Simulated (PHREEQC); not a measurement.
PHREEQC input (ion-association model, wateq4f.dat):

```
SOLUTION 1
  temp 25
  units mmol/kgw
  pH 7 charge
  S(6) 6.5
  Fe(2) 1.5
  Cl 0.112
  Cu(2) 0.056
  F 1.4
  Na 11.4
END
```

Output (species under 1e-12 mol/kgw left out):

```
Initial solution 1.

-----------------------------Solution composition------------------------------

	Elements           Molality       Moles

	Cl                1.120e-04   1.120e-04
	Cu(2)             5.600e-05   5.600e-05
	F                 1.400e-03   1.400e-03
	Fe(2)             1.500e-03   1.500e-03
	Na                1.140e-02   1.140e-02
	S(6)              6.500e-03   6.500e-03

----------------------------Description of solution----------------------------

                                       pH  =   6.124      Charge balance
                                       pe  =   4.000
                        Activity of water  =   1.000
                 Ionic strength (mol/kgw)  =   2.052e-02
                       Mass of water (kg)  =   1.000e+00
                 Total alkalinity (eq/kg)  =   4.993e-14
                       Temperature (°C)  =  25.00
                  Electrical balance (eq)  =   1.792e-14
 Percent error, 100*(Cat-|An|)/(Cat+|An|)  =   0.00
                               Iterations  =   6
                                  Total H  = 1.110124e+02
                                  Total O  = 5.553222e+01

----------------------------Distribution of species----------------------------

                                               Log       Log       Log    mole V
   Species          Molality    Activity  Molality  Activity     Gamma  cm³/mol

   H+              8.460e-07   7.517e-07    -6.073    -6.124    -0.051      0.00
   OH-             1.538e-08   1.331e-08    -7.813    -7.876    -0.063     (0)
   H2O             5.551e+01   9.997e-01     1.744    -0.000     0.000     18.07
Cl            1.120e-04
   Cl-             1.119e-04   9.691e-05    -3.951    -4.014    -0.062     (0)
   FeCl+           9.959e-08   8.691e-08    -7.002    -7.061    -0.059     (0)
   CuCl+           6.820e-09   5.919e-09    -8.166    -8.228    -0.061     (0)
Cu(2)         5.600e-05
   Cu+2            3.835e-05   2.269e-05    -4.416    -4.644    -0.228     (0)
   CuSO4           1.575e-05   1.583e-05    -4.803    -4.801     0.002     (0)
   Cu(OH)2         8.345e-07   8.385e-07    -6.079    -6.076     0.002     (0)
   CuF+            5.683e-07   4.941e-07    -6.245    -6.306    -0.061     (0)
   CuOH+           3.477e-07   3.018e-07    -6.459    -6.520    -0.061     (0)
   Cu2(OH)2+2      6.975e-08   3.985e-08    -7.156    -7.400    -0.243     (0)
   CuCl+           6.820e-09   5.919e-09    -8.166    -8.228    -0.061     (0)
F             1.400e-03
   F-              1.382e-03   1.197e-03    -2.859    -2.922    -0.063     (0)
   FeF+            8.940e-06   7.773e-06    -5.049    -5.109    -0.061     (0)
   NaF             6.687e-06   6.718e-06    -5.175    -5.173     0.002     (0)
   HF              1.343e-06   1.349e-06    -5.872    -5.870     0.002     (0)
   CuF+            5.683e-07   4.941e-07    -6.245    -6.306    -0.061     (0)
   HF2-            7.155e-09   6.193e-09    -8.145    -8.208    -0.063     (0)
   H2F2            4.719e-12   4.742e-12   -11.326   -11.324     0.002     (0)
Fe(2)         1.500e-03
   Fe+2            1.098e-03   6.496e-04    -2.959    -3.187    -0.228     (0)
   FeSO4           3.927e-04   3.946e-04    -3.406    -3.404     0.002     (0)
   FeF+            8.940e-06   7.773e-06    -5.049    -5.109    -0.061     (0)
   FeOH+           3.131e-07   2.732e-07    -6.504    -6.564    -0.059     (0)
   FeCl+           9.959e-08   8.691e-08    -7.002    -7.061    -0.059     (0)
   FeHSO4+         2.242e-09   1.950e-09    -8.649    -8.710    -0.061     (0)
   Fe(OH)2         3.078e-12   3.092e-12   -11.512   -11.510     0.002     (0)
Na            1.140e-02
   Na+             1.120e-02   9.758e-03    -1.951    -2.011    -0.060     (0)
   NaSO4-          1.910e-04   1.670e-04    -3.719    -3.777    -0.058     (0)
   NaF             6.687e-06   6.718e-06    -5.175    -5.173     0.002     (0)
S(6)          6.500e-03
   SO4-2           5.900e-03   3.416e-03    -2.229    -2.467    -0.237     (0)
   FeSO4           3.927e-04   3.946e-04    -3.406    -3.404     0.002     (0)
   NaSO4-          1.910e-04   1.670e-04    -3.719    -3.777    -0.058     (0)
   CuSO4           1.575e-05   1.583e-05    -4.803    -4.801     0.002     (0)
   HSO4-           2.868e-07   2.496e-07    -6.542    -6.603    -0.060     (0)
   FeHSO4+         2.242e-09   1.950e-09    -8.649    -8.710    -0.061     (0)

------------------------------Saturation indices-------------------------------

  Phase               SI** log IAP   log K(298 K,   1 atm)

  Antlerite        -0.19      8.10    8.29  Cu3(OH)4SO4
  Atacamite        -2.27      5.07    7.34  Cu2(OH)3Cl
  Brochantite       0.36     15.70   15.34  Cu4(OH)6SO4
  Chalcanthite     -4.47     -7.11   -2.64  CuSO4:5H2O
  Cu(OH)2          -1.04      7.60    8.64  Cu(OH)2
  CuF2             -9.87    -10.49   -0.62  CuF2
  CuF2:2H2O        -5.94    -10.49   -4.55  CuF2:2H2O
  CuOCuSO4        -11.04      0.49   11.53  CuO:CuSO4
  CuSO4           -10.12     -7.11    3.01  CuSO4
  H2(g)           -20.25    -23.40   -3.15  H2
  H2O(g)           -1.51     -0.00    1.51  H2O
  Halite           -7.61     -6.02    1.58  NaCl
  Langite          -1.09     15.70   16.79  Cu4(OH)6SO4:H2O
  Melanothallite  -16.40    -12.67    3.73  CuCl2
  Melanterite      -3.45     -5.65   -2.21  FeSO4:7H2O
  Mirabilite       -5.38     -6.49   -1.11  Na2SO4:10H2O
  O2(g)           -42.69    -45.58   -2.89  O2
  Tenorite         -0.02      7.60    7.62  CuO
  Thenardite       -6.31     -6.49   -0.18  Na2SO4

**For a gas, SI = log10(fugacity). Fugacity = pressure * phi / 1 atm.
  For ideal gases, phi = 1.
```

This is a speciation only: nothing precipitates in the calculation. Saturation is exceeded, for instance for Brochantite; the values hold only as long as no solid forms. Species that the database lacks are ignored. Fluoro complexes past AlF4- and FeF3 are missing from the database. Rows of some solids may be left out of the saturation table. The pe isn't typed and stays at its default of 4, so the indices of metals, sulfur and redox gases mean little.
